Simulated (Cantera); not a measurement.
SiO₂ + C + H₂ (sublimation and decomposition of ceramics)

Charge: 1 mol SiO₂, a varied amount of C, 0.023 mol H₂, equilibrated at 1.00 bar.

Method: chemical equilibrium by Gibbs-energy minimisation in Cantera with the NASA 1993 tables (ideal gas, pure condensed phases). Candidate condensed phases: C, C₆H₆, C₇H₈, C₈H₁₈, H₂O, Si, SiC, SiO₂; 123 gas species. Mutual solubility and eutectic melting of coexisting phases are not modelled. The tables hold silica as quartz up to 1696 K and as liquid above; real silica turns to tridymite and cristobalite and melts near 1996 K. Kinetics and transport are ignored.

**Question.** Map the stable condensed phases over T = 1598, 1648, 1698, 1748, 1798, 1848, 1898, 1948, 1998, 2048, 2098 K and n(C) in mol = 0.021, 0.036, 0.061, 0.11, 0.18, 0.31, 0.54, 0.92.

**Answer.** 
```
T in K \ n(C) in mol
         0.021 0.036 0.061  0.11  0.18  0.31  0.54  0.92
   2098      A     A     A     A     A     A     A     A
   2048      A     A     B     B     B     B     B     B
   1998      B     B     B     B     B     B     B     B
   1948      B     B     B     B     B     B     B     B
   1898      B     B     B     B     B     B     B     B
   1848      B     B     B     B     B     B     B     B
   1798      B     B     B     B     B     B     B     B
   1748      B     B     B     C     C     C     C     C
   1698      C     C     C     C     C     C     C     C
   1648      C     C     C     C     C     C     C     C
   1598      C     C     C     C     C     C     C     C
```
A: SiO₂; B: SiC + SiO₂; C: C + SiC + SiO₂.
